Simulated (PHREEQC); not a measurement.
Part of a PHREEQC output (ion-association model, phreeqc.dat) (species under 1e-09 mol/kgw left out):

```
Initial solution 1.

-----------------------------Solution composition------------------------------

	Elements           Molality       Moles

	B                 6.600e-01   6.600e-01
	Cl                1.623e-01   1.623e-01
	Cu(2)             8.100e-02   8.100e-02

----------------------------Description of solution----------------------------

                                       pH  =   3.692      Charge balance
                                       pe  =   4.000
    Specific Conductance (µS/cm,  20°C)  = 12577
                        Density (g/cm³)  =   1.02268
                               Volume (L)  =   1.02839
                        Activity of water  =   0.985
                 Ionic strength (mol/kgw)  =   2.274e-01
                       Mass of water (kg)  =   1.000e+00
                 Total alkalinity (eq/kg)  =  -2.500e-04
                       Temperature (°C)  =  20.00
                  Electrical balance (eq)  =   1.385e-10
 Percent error, 100*(Cat-|An|)/(Cat+|An|)  =   0.00
                               Iterations  =  13
                                  Total H  = 1.129927e+02
                                  Total O  = 5.748622e+01

----------------------------Distribution of species----------------------------

                                               Log       Log       Log    mole V
   Species          Molality    Activity  Molality  Activity     Gamma  cm³/mol

   H+              2.562e-04   2.034e-04    -3.591    -3.692    -0.100      0.00
   H2O             5.551e+01   9.848e-01     1.744    -0.007     0.000     18.05
B             6.600e-01
   H3BO3           6.600e-01   6.955e-01    -0.180    -0.158     0.023     38.83
   H2BO3-          2.412e-06   1.793e-06    -5.618    -5.746    -0.129     (0)
Cl            1.623e-01
   Cl-             1.542e-01   1.092e-01    -0.812    -0.962    -0.150     18.30
   CuCl+           7.499e-03   5.329e-03    -2.125    -2.273    -0.148      2.54
   CuCl2           2.806e-04   2.956e-04    -3.552    -3.529     0.023     24.79
   CuCl3-          1.473e-07   1.046e-07    -6.832    -6.980    -0.148     (0)
Cu(2)         8.100e-02
   Cu+2            7.322e-02   2.327e-02    -1.135    -1.633    -0.498    -25.72
   CuCl+           7.499e-03   5.329e-03    -2.125    -2.273    -0.148      2.54
   CuCl2           2.806e-04   2.956e-04    -3.552    -3.529     0.023     24.79
   CuOH+           1.585e-06   1.126e-06    -5.800    -5.948    -0.148     (0)
   Cu2(OH)2+2      1.097e-06   3.351e-07    -5.960    -6.475    -0.515     (0)
   CuCl3-          1.473e-07   1.046e-07    -6.832    -6.980    -0.148     (0)
   Cu(OH)2         1.081e-08   1.139e-08    -7.966    -7.943     0.023     (0)

------------------------------Saturation indices-------------------------------

  Phase               SI** log IAP   log K(293 K,   1 atm)

  H2(g)           -15.42    -18.51   -3.09  H2
  H2O(g)           -1.64     -0.01    1.63  H2O
  O2(g)           -54.16    -57.01   -2.85  O2

**For a gas, SI = log10(fugacity). Fugacity = pressure * phi / 1 atm.
  For ideal gases, phi = 1.
```

Task: What share of the Cu does its main species hold, and what mean charge does dissolved Cu carry?

Result: Cu+2 holds 90 % of the Cu; over all its species the charge per Cu is 1.90.

Precipitation was switched off in this run. Rows of some solids may be left out of the saturation table. The pe isn't typed and stays at its default of 4, so the indices of metals, sulfur and redox gases mean little. The printed conductance leaves out ions that have no diffusion coefficient in the database.
